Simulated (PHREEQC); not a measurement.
Spent oxide etchant (model solution)

Consider water at 25 °C with 1 mmol/kgw NH4HF2 and 1 mmol/kgw H2SiF6. Closed to the air; pH follows from the charge balance.

The numbers come from PHREEQC with the ion-association model, phreeqc.dat.

Problem. Give the saturation index SI = log(IAP/K) of SiO2(a) (SiO2), Quartz (SiO2), Chalcedony (SiO2), before anything precipitates. Which could form?

Solution. SiO2(a) -1.07; Quartz +0.20; Chalcedony -0.23. Supersaturated: Quartz. (pH 2.81.)

SiF6-2 is the database's only silicon fluoride.
